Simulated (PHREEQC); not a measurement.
## Brackish or sea water: an equilibrium model

Model water analysis in mg/kgw, 25 °C, pH 7.33:

| constituent | mg/kgw |
|---|---|
| Na | 5160 |
| K | 12.8 |
| Ca | 141 |
| Mg | 174 |
| Cl | 8020 |
| S(6) as SO4 | 1020 |
| Alkalinity as HCO3 | 3.62 |
| Br | 46.2 |

Valence states are taken as typed.

All values are PHREEQC results (Pitzer model, pitzer.dat), not measurements.

Task: Give the saturation index SI = log(IAP/K) of Mirabilite (Na2SO4:10H2O), Halite (NaCl), Nahcolite (NaHCO3), before anything precipitates. Which could form?

Result: Mirabilite -3.09; Halite -3.17; Nahcolite -4.73. All of them are undersaturated. (pH 7.33.)
